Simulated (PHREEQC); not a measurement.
A made-up water analysis in mg/L, 50 °C, pH 6.77, pe 10.6:

| constituent | mg/L |
|---|---|
| Na | 0.391 |
| K | 2.49 |
| Ca | 1.82 |
| Mg | 0.174 |
| Cl | 5.52 |
| S(6) as SO4 | 0.721 |
| Alkalinity as HCO3 | 0.928 |
| Br | 0.00962 |
| Cd | 0.0355 |
| Ba | 0.305 |
| Zn | 0.00321 |

Na is adjusted to close the charge balance.
Valence states are taken as typed.

Model: ion-association model, phreeqc.dat, run in PHREEQC.

Each row changes one thing in this solution. No solid was allowed to form.

| case | HCO3- (mol/kgw) | CO2 (mol/kgw) | CaSO4 (mol/kgw) | Zn+2 (mol/kgw) | MgSO4 (mol/kgw) | CaHCO3+ (mol/kgw) | SI of Barite (BaSO4) | SI of Otavite (CdCO3) |
|---|---|---|---|---|---|---|---|---|
| as made | 1.50e-5 | 4.83e-6 | 6.11e-8 | 4.72e-8 | 1.93e-8 | 1.02e-8 | -1.21 | -2.68 |
| pH from 6.77 to 7.77 at the same alkalinity | 1.18e-5 | 3.79e-7 | 6.11e-8 | 3.50e-8 | 1.93e-8 | 7.99e-9 | -1.21 | -1.79 |
| Ca from 1.82 to 0.91 mg/L | 1.50e-5 | 4.84e-6 | 3.09e-8 | 4.72e-8 | 1.95e-8 | 5.11e-9 | -1.20 | -2.67 |
| S(6) from 0.721 to 2.16 mg/L | 1.50e-5 | 4.83e-6 | 1.80e-7 | 4.70e-8 | 5.68e-8 | 1.01e-8 | -0.74 | -2.68 |
| all concentrations times 3 at the same typed pH | 4.52e-5 | 1.44e-5 | 4.82e-7 | 1.40e-7 | 1.52e-7 | 8.70e-8 | -0.31 | -1.77 |

Complexes and solids missing from the database can't appear. Away from 25 °C the constants follow the database's enthalpies or fits; those with neither stay at their 25 °C values.
